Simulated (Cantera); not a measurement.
Input: 1 mol C, 1.8 mol H2O, 92 mol H2, 1.7 mol NH3, at 25.0 Pa.

Equilibrium computed with Cantera from the NASA thermochemical tables; the gas is ideal and each condensed phase is pure. Candidate condensed phases: C, C6H6, C7H8, C8H18, H2O; 136 gas species. The numbers say what is thermodynamically allowed, not how fast it happens. All values below are at 2350 K.

Base state: H 0.530, H2 0.451, CO 0.00746, N2 0.00635, H2O 0.00437, OH 0.000885, O 0.000703, CO2 1.26e-5 (mole fractions); condensed: gas only.

What changes in the equilibrium state with this change: H2O from 1.8 to 5 mol?


```tsv
species	before	after
H	0.530	0.521
H2	0.451	0.437
H2O	0.00437	0.0209
O2	2.83e-6	6.93e-5
O	0.000703	0.00348
```
